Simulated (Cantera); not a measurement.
An adiabatic, constant-volume homogeneous reactor starts with 12.3 % C2H4, 18.4 % O2, 69.3 % N2, equivalence ratio 2.0, at 1498 K and 9.87 atm.

Model: GRI-Mech 3.0 (53 species, 325 reactions), integrated in Cantera. GRI-Mech 3.0 was tuned for natural gas; its chemistry of ethylene as a main component is partial and can be far from experiment. Above 3000 K some thermodynamic fits are extrapolated.

Q: Predict: time of steepest temperature rise; temperature at 7.00 s; equilibrium temperature; x(O2) at 7.00 s; x(H2O) at 7.00 s; x(OH) at 7.00 s; x(HCO) at 7.00 s.

A: 
- time of steepest temperature rise = 5.07 µs
- temperature at 7.00 s = 3179 K
- equilibrium temperature = 3179 K
- x(O2) at 7.00 s = 0.000119 (gas-phase equilibrium 0.000119)
- x(H2O) at 7.00 s = 0.0791 (gas-phase equilibrium 0.0791)
- x(OH) at 7.00 s = 0.00467 (gas-phase equilibrium 0.00467)
- x(HCO) at 7.00 s = 5.50e-6 (gas-phase equilibrium 5.50e-6)
